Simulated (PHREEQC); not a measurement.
PHREEQC input (ion-association model, phreeqc.dat):

```
SOLUTION 1
  temp 20
  units mg/kgw
  pH 4.05
  pe 8.5
  Na 99.9
  K 26
  Ca 26.9
  Mg 9.93
  Cl 16.2
  S(6) 332 as SO4
  Br 0.136
  Cu(2) 0.279
  Zn 0.0692
END
```

Output (species under 1e-10 mol/kgw left out):

```
Initial solution 1.

-----------------------------Solution composition------------------------------

	Elements           Molality       Moles

	Br                1.702e-06   1.702e-06
	Ca                6.712e-04   6.712e-04
	Cl                4.569e-04   4.569e-04
	Cu(2)             4.391e-06   4.391e-06
	K                 6.649e-04   6.649e-04
	Mg                4.084e-04   4.084e-04
	Na                4.345e-03   4.345e-03
	S(6)              3.456e-03   3.456e-03
	Zn                1.059e-06   1.059e-06

----------------------------Description of solution----------------------------

                                       pH  =   4.050
                                       pe  =   8.500
    Specific Conductance (µS/cm,  20°C)  = 742
                        Density (g/cm³)  =   0.99868
                               Volume (L)  =   1.00184
                        Activity of water  =   1.000
                 Ionic strength (mol/kgw)  =   1.085e-02
                       Mass of water (kg)  =   1.000e+00
                 Total alkalinity (eq/kg)  =  -1.160e-04
                       Temperature (°C)  =  20.00
                  Electrical balance (eq)  =  -7.432e-05
 Percent error, 100*(Cat-|An|)/(Cat+|An|)  =  -0.54
                               Iterations  =   4
                                  Total H  = 1.110125e+02
                                  Total O  = 5.552004e+01

----------------------------Distribution of species----------------------------

                                               Log       Log       Log    mole V
   Species          Molality    Activity  Molality  Activity     Gamma  cm³/mol

   H+              9.779e-05   8.913e-05    -4.010    -4.050    -0.040      0.00
   H2O             5.551e+01   9.998e-01     1.744    -0.000     0.000     18.05
Br            1.702e-06
   Br-             1.702e-06   1.525e-06    -5.769    -5.817    -0.048     24.37
Ca            6.712e-04
   Ca+2            5.427e-04   3.600e-04    -3.265    -3.444    -0.178    -17.99
   CaSO4           1.284e-04   1.287e-04    -3.891    -3.890     0.001      7.30
   CaHSO4+         7.829e-08   7.041e-08    -7.106    -7.152    -0.046     (0)
Cl            4.569e-04
   Cl-             4.569e-04   4.104e-04    -3.340    -3.387    -0.047     17.97
   CuCl+           2.205e-09   1.982e-09    -8.657    -8.703    -0.046      2.09
   ZnCl+           5.206e-10   4.679e-10    -9.284    -9.330    -0.046    -19.17
Cu(2)         4.391e-06
   Cu+2            3.443e-06   2.301e-06    -5.463    -5.638    -0.175    -26.36
   CuSO4           9.453e-07   9.477e-07    -6.024    -6.023     0.001     12.42
   CuCl+           2.205e-09   1.982e-09    -8.657    -8.703    -0.046      2.09
   CuOH+           2.873e-10   2.582e-10    -9.542    -9.588    -0.046     (0)
K             6.649e-04
   K+              6.562e-04   5.890e-04    -3.183    -3.230    -0.047      8.90
   KSO4-           8.765e-06   7.911e-06    -5.057    -5.102    -0.044     34.03
Mg            4.084e-04
   Mg+2            3.175e-04   2.121e-04    -3.498    -3.673    -0.175    -21.42
   MgSO4           9.089e-05   9.112e-05    -4.041    -4.040     0.001      5.63
Na            4.345e-03
   Na+             4.302e-03   3.875e-03    -2.366    -2.412    -0.045     -1.66
   NaSO4-          4.352e-05   3.929e-05    -4.361    -4.406    -0.044     14.48
S(6)          3.456e-03
   SO4-2           3.165e-03   2.089e-03    -2.500    -2.680    -0.180     14.06
   CaSO4           1.284e-04   1.287e-04    -3.891    -3.890     0.001      7.30
   MgSO4           9.089e-05   9.112e-05    -4.041    -4.040     0.001      5.63
   NaSO4-          4.352e-05   3.929e-05    -4.361    -4.406    -0.044     14.48
   HSO4-           1.809e-05   1.627e-05    -4.743    -4.789    -0.046     39.97
   KSO4-           8.765e-06   7.911e-06    -5.057    -5.102    -0.044     34.03
   CuSO4           9.453e-07   9.477e-07    -6.024    -6.023     0.001     12.42
   ZnSO4           2.490e-07   2.496e-07    -6.604    -6.603     0.001     22.58
   CaHSO4+         7.829e-08   7.041e-08    -7.106    -7.152    -0.046     (0)
   Zn(SO4)2-2      6.737e-09   4.408e-09    -8.172    -8.356    -0.184    -17.31
Zn            1.059e-06
   Zn+2            8.023e-07   5.301e-07    -6.096    -6.276    -0.180    -24.80
   ZnSO4           2.490e-07   2.496e-07    -6.604    -6.603     0.001     22.58
   Zn(SO4)2-2      6.737e-09   4.408e-09    -8.172    -8.356    -0.184    -17.31
   ZnCl+           5.206e-10   4.679e-10    -9.284    -9.330    -0.046    -19.17

------------------------------Saturation indices-------------------------------

  Phase               SI** log IAP   log K(293 K,   1 atm)

  Gypsum           -1.54     -6.12   -4.58  CaSO4:2H2O
  H2(g)           -25.14    -28.23   -3.09  H2
  H2O(g)           -1.63     -0.00    1.63  H2O
  Halite           -7.36     -5.80    1.57  NaCl
  O2(g)           -34.71    -37.57   -2.85  O2
  Sylvite          -7.49     -6.62    0.87  KCl
  Zn(OH)2(e)       -9.68      1.82   11.50  Zn(OH)2

**For a gas, SI = log10(fugacity). Fugacity = pressure * phi / 1 atm.
  For ideal gases, phi = 1.
```

This is a speciation only: nothing precipitates in the calculation. Complexes and solids missing from the database can't appear. Rows of some solids may be left out of the saturation table.
